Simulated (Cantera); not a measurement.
Predominance diagram of Fe at 1277 °C against the partial pressures of O₂ and SO₂ (log10, bar). Source: NASA polynomial tables (part measured, part estimated), evaluated in Cantera. Candidates: Fe(γ), FeO(s), FeS(l), Fe₂O₃(s), Fe₃O₄(s). Only these pure phases compete in this equilibrium. FeO, FeS: taken at fixed stoichiometry.

Question: Which phase is stable at these pairs, and which metal-bearing vapour leads over it? (-9.2, -7.1); (-3.9, -1.6); (-13.1, -7.9); (-10.5, -2.4); (-17.1, -11); (-13.1, -7.1); (-13.1, -5.5)

Answer: 
```
log p(O₂)  log p(SO₂)     phase  chief vapour  log p (bar)
---------  ----------  --------  ------------  -----------
-9.2             -7.1    FeO(s)            Fe         -7.6
-3.9             -1.6  Fe₃O₄(s)           FeO         -9.6
-13.1            -7.9     Fe(γ)            Fe         -6.4
-10.5            -2.4    FeS(l)            Fe         -8.4
-17.1             -11     Fe(γ)            Fe         -6.4
-13.1            -7.1     Fe(γ)            Fe         -6.4
-13.1            -5.5    FeS(l)            Fe         -7.9
```
